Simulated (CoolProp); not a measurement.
The fluid at 293.15 K and 0.0666 MPa expands adiabatically to 0.0049 MPa with isentropic efficiency 1. The same conditions are run with several fluids, on thermodynamics alone (safety and materials aside).

Model: reference Helmholtz-energy equation of state of each fluid (1-butene: Lemmon 2005; methane: Setzmann 1991; R152A: Outcalt 1996; carbonyl sulfide: Lemmon 2006; CH2F2 (R32): Tillner-Roth 1997), in CoolProp.

```json
[
 {"fluid": "1-butene", "work (kJ/kg)": "97.8", "final temperature (K)": "(withheld)", "final phase": "gas", "final density (kg/m³)": "0.151"},
 {"fluid": "methane", "work (kJ/kg)": "293", "final temperature (K)": "154.5", "final phase": "gas", "final density (kg/m³)": "0.0612"},
 {"fluid": "R152A", "work (kJ/kg)": "80.4", "final temperature (K)": "202.7", "final phase": "gas", "final density (kg/m³)": "0.193"},
 {"fluid": "carbonyl sulfide", "work (kJ/kg)": "80.6", "final temperature (K)": "(withheld)", "final phase": "two-phase, vapour fraction 0.981", "final density (kg/m³)": "(withheld)"},
 {"fluid": "CH2F2 (R32)", "work (kJ/kg)": "93.6", "final temperature (K)": "176.0", "final phase": "(withheld)", "final density (kg/m³)": "0.178"}
]
```

Problem. Some entries are withheld; supply them.

Solution. 
- 1-butene, final temperature (K): 219.3
- carbonyl sulfide, final temperature (K): 173.8
- carbonyl sulfide, final density (kg/m³): 0.208
- CH2F2 (R32), final phase: two-phase, vapour fraction 0.984
